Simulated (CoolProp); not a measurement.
The fluid at 295.27 K and 0.39 MPa (liquid) is heated at constant pressure to 421.8 K. The same conditions are run with several fluids, on thermodynamics alone (safety and materials aside).

Values from CoolProp's reference Helmholtz-energy equation of state of each fluid (dodecamethylcyclohexasiloxane (D6): Colonna 2008; isopentane: Lemmon 2006; trans-2-butene: Lemmon 2005; 1-butene: Lemmon 2005; dodecamethylpentasiloxane (MD3M): Thol 2019).

```json
[
 {"fluid": "dodecamethylcyclohexasiloxane (D6)", "heat (kJ/kg)": "214", "final phase": "liquid", "final density (kg/m³)": "831"},
 {"fluid": "isopentane", "heat (kJ/kg)": "587", "final phase": "gas", "final density (kg/m³)": "8.49"},
 {"fluid": "trans-2-butene", "heat (kJ/kg)": "(withheld)", "final phase": "gas", "final density (kg/m³)": "6.48"},
 {"fluid": "1-butene", "heat (kJ/kg)": "(withheld)", "final phase": "gas", "final density (kg/m³)": "(withheld)"},
 {"fluid": "dodecamethylpentasiloxane (MD3M)", "heat (kJ/kg)": "(withheld)", "final phase": "liquid", "final density (kg/m³)": "(withheld)"}
]
```

Problem. What belongs in the gaps?

Solution. 
- trans-2-butene, heat (kJ/kg): 613
- 1-butene, heat (kJ/kg): 591
- 1-butene, final density (kg/m³): 6.46
- dodecamethylpentasiloxane (MD3M), heat (kJ/kg): 233
- dodecamethylpentasiloxane (MD3M), final density (kg/m³): 748
